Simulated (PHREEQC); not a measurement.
Solution A (0.01 mol H3BO3, 0.0082 mol K2HPO4 and 0.00092 mol KCl per kg of water) is mixed with solution B (4.2 mmol/kgw H2S, 0.74 mmol/kgw NaCl and 12 mmol/kgw NaAsO2) at 25 °C; shares are by mass of water, 1 kg in all. The system is closed to oxygen. The system is closed to CO2. Solids allowed: Arsenolite, As2S3(am), Halite. Others were left out.

All values are PHREEQC results (ion-association model, wateq4f.dat), not measurements.

Task: Predict pH, H3BO3 (mol/kgw) at share of solution B = 0.9, 1.

Result: 
```csv
share of solution B,pH,H3BO3 (mol/kgw)
0.9,9.96,0.000144
1,10.34,0
```

Species that the database lacks are ignored. The polysulfide entries of wateq4f.dat were taken out for this run. H3PO4, which wateq4f.dat lacks, is added to it with the constant of phreeqc.dat.
